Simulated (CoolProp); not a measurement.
The fluid at 140.13 K and 4.48 MPa is throttled through a valve to 1.18 MPa with no heat exchange. The same conditions are run with several fluids, on thermodynamics alone (safety and materials aside).

Computed with CoolProp (reference Helmholtz-energy equation of state of each fluid (oxygen: Schmidt 1985; vinyl chloride: Thol 2022; isopentane: Lemmon 2006; ethane: Bücker 2006; cis-2-butene: Lemmon 2005)).

Q: Rank oxygen, vinyl chloride, isopentane, ethane, cis-2-butene by temperature change (K), highest first.

A: isopentane (+2.1), ethane (+1.8), cis-2-butene (+1.7), vinyl chloride (+1.2), oxygen (-17.6)

```
fluid                                final phase  final density (kg/m³)
--------------  --------------------------------  ---------------------
oxygen          two-phase, vapour fraction 0.217                    178
vinyl chloride                            liquid                   1180
isopentane                                liquid                    761
ethane                                    liquid                    595
cis-2-butene                              liquid                    783
```
